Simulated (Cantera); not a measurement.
Input: 1 mol TiO2, 0.79 mol CO, 0.39 mol N2, held at 2373.15 K and 1.33 mbar.

Equilibrium computed with Cantera from the NASA thermochemical tables; the gas is ideal and each condensed phase is pure. Candidate condensed phases: C, Ti, TiC, TiN, TiO, TiO2, Ti2O3, Ti3O5, Ti4O7; 27 gas species. Condensed phases not in the tables: Magnéli phases beyond Ti4O7. Kinetics and transport are ignored.

Base state: CO 0.493, N2 0.305, CO2 0.128, TiO2 0.0274, O 0.0264, O2 0.0165, NO 0.00317, TiO 0.000683 (mole fractions); condensed: Ti4O7(l).

**Question.** What changes in the equilibrium state with this change: N2 from 0.39 to 2.6 mol?

**Answer.** 
```tsv
species	before	after
N2	0.305	0.727
CO	0.493	0.190
CO2	0.128	0.0313
O2	0.0165	0.00670
O	0.0264	0.0168
TiO2	0.0274	0.0245
TiO	0.000683	0.000958
NO	0.00317	0.00312
Ti4O7(l), mol	0.241	0.227
```
